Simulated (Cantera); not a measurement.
A perfectly stirred reactor is fed with 0.591 % C₂H₄, 0.877 % O₂, 98.5 % N₂, at 10.0 bar; it is held at 948 K, and followed from long to short residence time.

Computed with Cantera and GRI-Mech 3.0 (53 species, 325 reactions). GRI-Mech 3.0 was tuned for natural gas; its chemistry of ethylene as a main component is partial and can be far from experiment.

x: mole fraction; the columns are a selection and need not sum to one.

| τ (s) | x C₂H₄ | x O₂ | x CH₂CO | x HCO | x H |
|---|---|---|---|---|---|
| 8.7 | 0.00135 | 0.000115 | 5.67e-5 | 2.33e-10 | ? |
| 3.7 | 0.00144 | 0.000176 | 7.27e-5 | 5.16e-10 | ? |
| 1.6 | 0.00153 | 0.000271 | 9.12e-5 | 1.11e-9 | ? |
| 0.65 | 0.00165 | 0.000437 | 0.000115 | 2.44e-9 | ? |
| 0.28 | 0.00180 | 0.000694 | 0.000141 | 4.88e-9 | ? |
| 0.12 | 0.00204 | 0.00114 | 0.000177 | 9.03e-9 | ? |
| 0.049 | 0.00251 | 0.00210 | 0.000229 | 1.45e-8 | ? |
| 0.021 | 0.00337 | 0.00394 | 0.000278 | 1.71e-8 | ? |
| 0.0088 | 0.00460 | 0.00641 | 0.000248 | 1.41e-8 | ? |
| 0.0037 | 0.00562 | 0.00829 | 8.56e-5 | 4.83e-9 | ? |
| 0.0016 | 0.00591 | 0.00877 | <1e-12 | <1e-12 | <1e-12 |

Question: Some entries are withheld; supply them.

Answer: 
- 8.7, x H: 1.02e-8
- 3.7, x H: 1.61e-8
- 1.6, x H: 2.52e-8
- 0.65, x H: 4.06e-8
- 0.28, x H: 6.22e-8
- 0.12, x H: 8.96e-8
- 0.049, x H: 1.09e-7
- 0.021, x H: 9.73e-8
- 0.0088, x H: 6.66e-8
- 0.0037, x H: 2.63e-8
